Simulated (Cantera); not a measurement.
What does this Cantera script print?

```python
import numpy as np
import cantera as ct

gas_names = """
    NH3 ZrO2 NO2 H2O2
""".split()
cond_names = """
    Zr(a) Zr(b) Zr(L)
""".split()


# ... load() reads the species with a 1 bar reference pressure and builds the phases ...
species = {s.name: s for s in load("nasa_gas.yaml", gas_names) + load("nasa_condensed.yaml", cond_names)}
# Each term lists the table entries of one substance; the one whose range holds T is used.
reactions = {
    '2 NH3(g) + 5 ZrO2(g) = 2 NO2(g) + 3 H2O2(g) + 5 Zr':
        [(-2, ['NH3']), (-5, ['ZrO2']), (2, ['NO2']), (3, ['H2O2']), (5, ['Zr(a)', 'Zr(b)', 'Zr(L)'])],
}


def pick(names, T):
    return next(species[n] for n in names if species[n].thermo.min_temp <= T <= species[n].thermo.max_temp)


results = []
for label, terms in reactions.items():
    print(label)
    print("     T/K   dH/kJ  dS/(J/K)   dG/kJ   log10 K")
    for T in [300, 2173, 2273, 2373, 2473, 2573, 2673, 2773, 2873]:
        used = [(nu, pick(names, T)) for nu, names in terms]
        dH = sum(nu * s.thermo.h(T) for nu, s in used) / 1e6
        dS = sum(nu * s.thermo.s(T) for nu, s in used) / 1e3
        dG = dH - T * dS / 1e3
        logK = -dG * 1e6 / (ct.gas_constant * T * np.log(10))
        results.append((label, T, dH, dS, dG, logK, [s.name for _, s in used]))
        print(f"{T:8g} {dH:8.1f} {dS:8.1f} {dG:8.1f} {logK:8.2f}")
```

Output:

```
2 NH3(g) + 5 ZrO2(g) = 2 NO2(g) + 3 H2O2(g) + 5 Zr
     T/K   dH/kJ  dS/(J/K)   dG/kJ   log10 K
     300   1182.3   -375.8   1295.1  -225.49
    2173   1405.0   -222.7   1889.0   -45.41
    2273   1416.6   -217.5   1911.0   -43.92
    2373   1428.2   -212.5   1932.5   -42.54
    2473   1439.9   -207.7   1953.5   -41.26
    2573   1451.7   -203.0   1974.1   -40.08
    2673   1463.5   -198.5   1994.1   -38.97
    2773   1475.4   -194.2   2013.8   -37.93
    2873   1487.3   -189.9   2033.0   -36.96
```

Source: NASA polynomial tables (part measured, part estimated), evaluated in Cantera. Condensed species are held in their standard states even where they would react or evaporate.
